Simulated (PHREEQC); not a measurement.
Part of a PHREEQC output (ion-association model, wateq4f.dat) (species under 1e-09 mol/kgw left out):

```
Initial solution 1.

-----------------------------Solution composition------------------------------

	Elements           Molality       Moles

	K                 1.340e-02   1.340e-02
	P                 1.440e-02   1.440e-02

----------------------------Description of solution----------------------------

                                       pH  =   3.529      Charge balance
                                       pe  =   4.000
                        Activity of water  =   1.000
                 Ionic strength (mol/kgw)  =   1.373e-02
                       Mass of water (kg)  =   1.000e+00
                 Total alkalinity (eq/kg)  =  -1.000e-03
                       Temperature (°C)  =  47.00
                  Electrical balance (eq)  =   7.676e-12
 Percent error, 100*(Cat-|An|)/(Cat+|An|)  =   0.00
                               Iterations  =  10
                                  Total H  = 1.110422e+02
                                  Total O  = 5.556382e+01

----------------------------Distribution of species----------------------------

                                               Log       Log       Log    mole V
   Species          Molality    Activity  Molality  Activity     Gamma  cm³/mol

   H+              3.290e-04   2.959e-04    -3.483    -3.529    -0.046      0.00
   H2O             5.551e+01   9.995e-01     1.744    -0.000     0.000     18.21
K             1.340e-02
   K+              1.340e-02   1.182e-02    -1.873    -1.927    -0.055     (0)
   KHPO4-          7.440e-08   6.609e-08    -7.128    -7.180    -0.051     (0)
P             1.440e-02
   H2PO4-          1.372e-02   1.219e-02    -1.863    -1.914    -0.051     (0)
   H3PO4           6.757e-04   6.778e-04    -3.170    -3.169     0.001     (0)
   HPO4-2          4.636e-06   2.868e-06    -5.334    -5.542    -0.208     (0)
   KHPO4-          7.440e-08   6.609e-08    -7.128    -7.180    -0.051     (0)

------------------------------Saturation indices-------------------------------

  Phase               SI** log IAP   log K(320 K,   1 atm)

  H2(g)           -15.06    -18.30   -3.24  H2
  H2O(g)           -0.98     -0.00    0.98  H2O
  O2(g)           -46.16    -49.18   -3.02  O2

**For a gas, SI = log10(fugacity). Fugacity = pressure * phi / 1 atm.
  For ideal gases, phi = 1.
```

Task: What share of the P does its main species hold, and what mean charge does dissolved P carry?

Result: H2PO4- holds 95 % of the P; over all its species the charge per P is -0.95.

This is a speciation only: nothing precipitates in the calculation. H3PO4, which wateq4f.dat lacks, is added to it with the constant of phreeqc.dat. Constants without temperature data keep their 25 °C values here. Rows of some solids may be left out of the saturation table. The pe isn't typed and stays at its default of 4, so the indices of metals, sulfur and redox gases mean little. Solids whose constants lack an enthalpy keep their 25 °C log K in the table.
